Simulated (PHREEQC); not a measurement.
Geothermal or formation water: speciation

Synthetic water in mmol/kgw, 55 °C, pH 6.21:

| constituent | mmol/kgw |
|---|---|
| Na | 271 |
| K | 46.2 |
| Ca | 15.5 |
| Mg | 54.3 |
| Cl | 283 |
| S(6) | 84.7 |
| Alkalinity (meq/kgw) | 0.00101 |
| Sr | 0.341 |

Cl is adjusted to close the charge balance.
Valence states are taken as typed.

All values are PHREEQC results (Pitzer model, pitzer.dat), not measurements.

Each row changes one thing in this solution. No solid was allowed to form.

```csv
case,ionic strength (mol/kgw),HCO3- (mol/kgw),CO2 (mol/kgw),HSO4- (mol/kgw),MgOH+ (mol/kgw),MgCO3 (mol/kgw),SI of Celestite (SrSO4),SI of Halite (NaCl)
as made,0.612,3.20e-6,2.06e-6,1.84e-6,3.44e-7,2.64e-9,+0.47,-3.10
Mg from 54.3 to 27.1 mmol/kgw,0.531,3.69e-6,2.51e-6,2.12e-6,1.70e-7,1.53e-9,+0.52,?
pH from 6.21 to 6.71 at the same alkalinity,0.612,?,1.88e-8,5.81e-7,1.09e-6,2.40e-10,+0.47,-3.10
Na from 271 to 136 mmol/kgw,0.477,3.46e-6,2.36e-6,2.10e-6,3.69e-7,?,+0.54,-3.65
```

**Question.** Some entries are withheld; supply them.

**Answer.** 
- Mg from 54.3 to 27.1 mmol/kgw, SI of Halite (NaCl): -3.18
- pH from 6.21 to 6.71 at the same alkalinity, HCO3- (mol/kgw): 9.22e-8
- Na from 271 to 136 mmol/kgw, MgCO3 (mol/kgw): 2.98e-9

Some of these states are supersaturated (in Celestite, for instance). At this temperature some constants are extrapolated from 25 °C, and those without enthalpy data are left unchanged.
